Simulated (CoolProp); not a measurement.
The fluid at 298.15 K and 15 MPa (liquid) is heated at constant pressure to 321 K. The same conditions are run with several fluids, on thermodynamics alone (safety and materials aside).

Values from CoolProp's reference Helmholtz-energy equation of state of each fluid (isopentane: Lemmon 2006; R13: Platzer 1990; tetradecamethylhexasiloxane (MD4M): Thol 2019; isohexane: Lemmon 2006; R142b: Lemmon 2006). The equations of Platzer and Polt are older, rougher fits.

Question: Rank isopentane, R13, tetradecamethylhexasiloxane (MD4M), isohexane, R142b by heat (kJ/kg), highest first.

Answer: isopentane (52.0), isohexane (51.5), tetradecamethylhexasiloxane (MD4M) (39.5), R142b (29.2), R13 (24.5)

| fluid | final phase | final density (kg/m³) |
|---|---|---|
| isopentane | liquid | 614 |
| R13 | supercritical | 1060 |
| tetradecamethylhexasiloxane (MD4M) | liquid | 885 |
| isohexane | liquid | 646 |
| R142b | liquid | 1110 |
